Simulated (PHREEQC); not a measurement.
PHREEQC input (Pitzer model, pitzer.dat):

```
SOLUTION 1
  temp 25
  units mol/kgw
  pH 7 charge
  K 5.05
  Br 0.25
END
```

Output (species under 1e-12 mol/kgw left out):

```
Initial solution 1.

-----------------------------Solution composition------------------------------

	Elements           Molality       Moles

	Br                2.500e-01   2.500e-01
	K                 5.050e+00   5.050e+00

----------------------------Description of solution----------------------------

                                       pH  =  15.271      Charge balance
                                       pe  =   4.000
    Specific Conductance (µS/cm,  25°C)  = 483834
                        Density (g/cm³)  =   1.19689
                               Volume (L)  =   1.08536
                        Activity of water  =   0.764
                 Ionic strength (mol/kgw)  =   5.050e+00
                       Mass of water (kg)  =   1.000e+00
                 Total alkalinity (eq/kg)  =   4.800e+00
                       Temperature (°C)  =  25.00
                  Electrical balance (eq)  =  -2.484e-10
 Percent error, 100*(Cat-|An|)/(Cat+|An|)  =  -0.00
                               Iterations  =  15
                         Gamma iterations  =   5
                      Osmotic coefficient  =   1.48194
                         Density of water  =   0.99704
                                  Total H  = 1.158124e+02
                                  Total O  = 6.030622e+01

----------------------------Distribution of species----------------------------

                                                    MacInnes  MacInnes
                                MacInnes       Log       Log       Log    mole V
   Species          Molality    Activity  Molality  Activity     Gamma  cm³/mol

   OH-             4.800e+00   1.443e+01     0.681     1.159     0.478      3.49
   H2O             5.551e+01   7.637e-01     1.744    -0.117     0.000     18.07
Br            2.500e-01
   Br-             2.500e-01   1.132e-01    -0.602    -0.946    -0.344     26.10
K             5.050e+00
   K+              5.050e+00   4.437e+00     0.703     0.647    -0.056     11.71

------------------------------Saturation indices-------------------------------

  Phase               SI** log IAP   log K(298 K,   1 atm)

  H2O(g)           -1.62     -0.12    1.50  H2O

**For a gas, SI = log10(fugacity). Fugacity = pressure * phi / 1 atm.
  For ideal gases, phi = 1.
```

No solid was allowed to form. In brines, pH and single-ion activities rest on the MacInnes convention. Rows of some solids may be left out of the saturation table. The pe isn't typed and stays at its default of 4, so the indices of metals, sulfur and redox gases mean little.
